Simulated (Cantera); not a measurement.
What does this Cantera script print?

```python
import numpy as np
import cantera as ct

gas_names = """
    N2O N2 ZrO2 O3
""".split()
cond_names = """
    Zr(a) Zr(b) Zr(L)
""".split()


# ... load() reads the species with a 1 bar reference pressure and builds the phases ...
species = {s.name: s for s in load("nasa_gas.yaml", gas_names) + load("nasa_condensed.yaml", cond_names)}
# Each term lists the table entries of one substance; the one whose range holds T is used.
reactions = {
    '2 N2O(g) + Zr = 2 N2(g) + ZrO2(g)':
        [(-2, ['N2O']), (-1, ['Zr(a)', 'Zr(b)', 'Zr(L)']), (2, ['N2']), (1, ['ZrO2'])],
    '3 ZrO2(g) = 3 Zr + 2 O3(g)':
        [(-3, ['ZrO2']), (3, ['Zr(a)', 'Zr(b)', 'Zr(L)']), (2, ['O3'])],
}


def pick(names, T):
    return next(species[n] for n in names if species[n].thermo.min_temp <= T <= species[n].thermo.max_temp)


results = []
for label, terms in reactions.items():
    print(label)
    print("     T/K   dH/kJ  dS/(J/K)   dG/kJ   log10 K")
    for T in [650, 675, 700, 725, 750, 775, 800, 825, 850, 875, 900]:
        used = [(nu, pick(names, T)) for nu, names in terms]
        dH = sum(nu * s.thermo.h(T) for nu, s in used) / 1e6
        dS = sum(nu * s.thermo.s(T) for nu, s in used) / 1e3
        dG = dH - T * dS / 1e3
        logK = -dG * 1e6 / (ct.gas_constant * T * np.log(10))
        results.append((label, T, dH, dS, dG, logK, [s.name for _, s in used]))
        print(f"{T:8g} {dH:8.1f} {dS:8.1f} {dG:8.1f} {logK:8.2f}")
```

Result:

```
2 N2O(g) + Zr = 2 N2(g) + ZrO2(g)
     T/K   dH/kJ  dS/(J/K)   dG/kJ   log10 K
     650   -451.5    174.1   -564.7    45.38
     675   -451.8    173.6   -569.0    44.03
     700   -452.1    173.2   -573.3    42.78
     725   -452.5    172.7   -577.7    41.62
     750   -452.8    172.2   -582.0    40.53
     775   -453.2    171.7   -586.3    39.51
     800   -453.6    171.2   -590.6    38.56
     825   -454.0    170.7   -594.8    37.66
     850   -454.4    170.2   -599.1    36.82
     875   -454.8    169.7   -603.3    36.02
     900   -455.3    169.2   -607.6    35.26
3 ZrO2(g) = 3 Zr + 2 O3(g)
     T/K   dH/kJ  dS/(J/K)   dG/kJ   log10 K
     650   1148.9   -212.0   1286.7  -103.40
     675   1149.5   -211.1   1292.0   -99.98
     700   1150.2   -210.2   1297.3   -96.80
     725   1150.8   -209.3   1302.5   -93.84
     750   1151.5   -208.4   1307.8   -91.08
     775   1152.2   -207.5   1313.0   -88.49
     800   1152.9   -206.6   1318.1   -86.06
     825   1153.6   -205.7   1323.3   -83.78
     850   1154.4   -204.8   1328.4   -81.63
     875   1155.1   -203.9   1333.5   -79.61
     900   1155.9   -203.0   1338.6   -77.69
```

Standard-state values (1 bar) from the NASA 1993 polynomials, evaluated with Cantera. Condensed species are held in their standard states even where they would react or evaporate.
